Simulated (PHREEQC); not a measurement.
PHREEQC input (ion-association model, wateq4f.dat):

```
SOLUTION 1
  temp 25
  units mmol/kgw
  pH 7 charge
  N(5) 5.4
  Pb 2.7
  Cl 17
  Na 17
END
```

Output (species under 1e-12 mol/kgw left out):

```
Initial solution 1.

-----------------------------Solution composition------------------------------

	Elements           Molality       Moles

	Cl                1.700e-02   1.700e-02
	N(5)              5.400e-03   5.400e-03
	Na                1.700e-02   1.700e-02
	Pb                2.700e-03   2.700e-03

----------------------------Description of solution----------------------------

                                       pH  =   5.321      Charge balance
                                       pe  =   4.000
                        Activity of water  =   0.999
                 Ionic strength (mol/kgw)  =   2.352e-02
                       Mass of water (kg)  =   1.000e+00
                 Total alkalinity (eq/kg)  =  -1.045e-17
                       Temperature (°C)  =  25.00
                  Electrical balance (eq)  =   6.945e-17
 Percent error, 100*(Cat-|An|)/(Cat+|An|)  =   0.00
                               Iterations  =   7
                                  Total H  = 1.110124e+02
                                  Total O  = 5.552242e+01

----------------------------Distribution of species----------------------------

                                               Log       Log       Log    mole V
   Species          Molality    Activity  Molality  Activity     Gamma  cm³/mol

   H+              5.404e-06   4.775e-06    -5.267    -5.321    -0.054      0.00
   OH-             2.442e-09   2.095e-09    -8.612    -8.679    -0.066     (0)
   H2O             5.551e+01   9.993e-01     1.744    -0.000     0.000     18.07
Cl            1.700e-02
   Cl-             1.629e-02   1.399e-02    -1.788    -1.854    -0.066     (0)
   PbCl+           6.841e-04   5.900e-04    -3.165    -3.229    -0.064     (0)
   PbCl2           1.301e-05   1.308e-05    -4.886    -4.883     0.002     (0)
   PbCl3-          1.685e-07   1.453e-07    -6.773    -6.838    -0.064     (0)
   PbCl4-2         1.758e-09   9.731e-10    -8.755    -9.012    -0.257     (0)
N(5)          5.400e-03
   NO3-            5.317e-03   4.547e-03    -2.274    -2.342    -0.068     (0)
   PbNO3+          8.262e-05   7.126e-05    -4.083    -4.147    -0.064     (0)
Na            1.700e-02
   Na+             1.700e-02   1.469e-02    -1.770    -1.833    -0.063     (0)
Pb            2.700e-03
   Pb+2            1.914e-03   1.060e-03    -2.718    -2.975    -0.257     (0)
   PbCl+           6.841e-04   5.900e-04    -3.165    -3.229    -0.064     (0)
   PbNO3+          8.262e-05   7.126e-05    -4.083    -4.147    -0.064     (0)
   PbCl2           1.301e-05   1.308e-05    -4.886    -4.883     0.002     (0)
   PbOH+           5.013e-06   4.324e-06    -5.300    -5.364    -0.064     (0)
   Pb2OH+3         3.882e-07   1.026e-07    -6.411    -6.989    -0.578     (0)
   PbCl3-          1.685e-07   1.453e-07    -6.773    -6.838    -0.064     (0)
   PbCl4-2         1.758e-09   9.731e-10    -8.755    -9.012    -0.257     (0)
   Pb(OH)2         3.502e-10   3.521e-10    -9.456    -9.453     0.002     (0)
   Pb3(OH)4+2      5.436e-12   3.009e-12   -11.265   -11.522    -0.257     (0)

------------------------------Saturation indices-------------------------------

  Phase               SI** log IAP   log K(298 K,   1 atm)

  Cotunnite        -1.91     -6.68   -4.77  PbCl2
  H2(g)           -18.64    -21.79   -3.15  H2
  H2O(g)           -1.51     -0.00    1.51  H2O
  Halite           -5.27     -3.69    1.58  NaCl
  Litharge         -5.05      7.67   12.72  PbO
  Massicot         -5.24      7.67   12.91  PbO
  Minium          -32.05     41.64   73.69  Pb3O4
  O2(g)           -45.90    -48.80   -2.89  O2
  Pb(OH)2          -0.48      7.67    8.15  Pb(OH)2
  Pb2O(OH)2       -10.87     15.33   26.20  PbO:Pb(OH)2
  Pb2O3           -27.06     33.98   61.04  Pb2O3
  PbMetal         -15.24    -10.97    4.27  Pb
  PbO:0.3H2O       -5.31      7.67   12.98  PbO:0.33H2O
  Plattnerite     -22.99     26.31   49.30  PbO2

**For a gas, SI = log10(fugacity). Fugacity = pressure * phi / 1 atm.
  For ideal gases, phi = 1.
```

Precipitation was switched off in this run. Rows of some solids may be left out of the saturation table. The pe isn't typed and stays at its default of 4, so the indices of metals, sulfur and redox gases mean little.
